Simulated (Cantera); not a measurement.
Input (Python, Cantera):

```python
import numpy as np
import cantera as ct

gas = ct.Solution("gri30.yaml")


def delay(T, t_max=10):
    gas.TPX = T, 1600000, {'C2H4': 1, 'O2': 6.38, 'N2': 24}
    reactor = ct.IdealGasConstPressureReactor(gas, clone=False)
    net = ct.ReactorNet([reactor])
    net.rtol, net.atol = 1e-8, 1e-16
    while net.time < t_max:
        t_old, T_old = net.time, reactor.T
        net.step()
        if reactor.T > T + 400:  # ignition: a rise of 400 K
            return t_old + (T + 400 - T_old) / (reactor.T - T_old) * (net.time - t_old)
    return np.nan


taus = []
for T in [1075, 1150, 1225, 1300, 1375, 1450, 1525, 1600]:
    taus.append(delay(T))
    print(f"T0 = {T:6g} K   tau = {taus[-1]:.4e} s")
```

Result:

```
T0 =   1075 K   tau = 1.5877e-02 s
T0 =   1150 K   tau = 3.4818e-03 s
T0 =   1225 K   tau = 6.5325e-04 s
T0 =   1300 K   tau = 1.3566e-04 s
T0 =   1375 K   tau = 3.2981e-05 s
T0 =   1450 K   tau = 1.0641e-05 s
T0 =   1525 K   tau = 5.1809e-06 s
T0 =   1600 K   tau = 3.1701e-06 s
```

Detailed kinetics in Cantera: GRI-Mech 3.0 (53 species, 325 reactions). GRI-Mech 3.0 was tuned for natural gas; its chemistry of ethylene as a main component is partial and can be far from experiment. The pressure lies above the range GRI-Mech 3.0 was tuned for (to about 10 atm).
